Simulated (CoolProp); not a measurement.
A simple Rankine cycle with 1-butene: condensing at 310.15 K, boiler at 1.05 MPa, turbine inlet 362.4 K, turbine efficiency 0.65, pump efficiency 0.8, no recuperator. Each further row changes one setting.

Values from CoolProp's reference Helmholtz-energy equation of state, Lemmon 2005. It is a short technical equation, of lower accuracy than the large ones.

| case | thermal efficiency (%) | net work (kJ/kg) | heat in (kJ/kg) | turbine exit temperature (K) | volume ratio over the turbine |
|---|---|---|---|---|---|
| as stated | 6.0 | 25.2 | 419 | 337.0 | … |
| turbine inlet 382.4 K | 6.0 | 27.6 | 460 | 358.3 | 2.53 |
| condensing temperature 302.15 K | … | 31.7 | 438 | 331.5 | … |
| boiler pressure 0.735 MPa | 3.8 | 16.5 | 431 | 348.0 | 1.75 |
| turbine efficiency 0.55 | … | 21.1 | 419 | … | 2.59 |

### Question
Some entries are withheld; supply them.

### Answer

- as stated, volume ratio over the turbine: 2.57
- condensing temperature 302.15 K, thermal efficiency (%): 7.2
- condensing temperature 302.15 K, volume ratio over the turbine: 3.23
- turbine efficiency 0.55, thermal efficiency (%): 5.0
- turbine efficiency 0.55, turbine exit temperature (K): 339.3
